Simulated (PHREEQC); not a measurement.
Predominance of As at 25 °C: total As 9e-06 mol/kgw, in an inert sodium salt; pH is set by adding NaOH or an inert acid, and the ionic strength runs from 0.010 to 0.15 mol/kgw over the map. No CO2 enters from the air. The second axis is pe, inside the stability field of water, with full redox equilibrium. Solids allowed: Arsenolite, As_native. Others were left out.  Each point names the form that holds most of the As.

All values are PHREEQC results (ion-association model, wateq4f.dat), not measurements.

### Question
Which form predominates at each of these points? (1) pH 13, pe 3 (Eh 0.18 V); (2) pH 1, pe 0 (Eh 0.00 V); (3) pH 10, pe 4 (Eh 0.24 V); (4) pH 1, pe 10 (Eh 0.59 V); (5) pH 5, pe 7 (Eh 0.41 V); (6) pH 4, pe 1 (Eh 0.06 V).

### Answer
(1) AsO4-3; (2) As_native (solid); (3) HAsO4-2; (4) H3AsO4 (aq); (5) H2AsO4-; (6) H3AsO3 (aq).

Phases and species missing from the database can't appear, and slow reactions may keep a real system off this map.
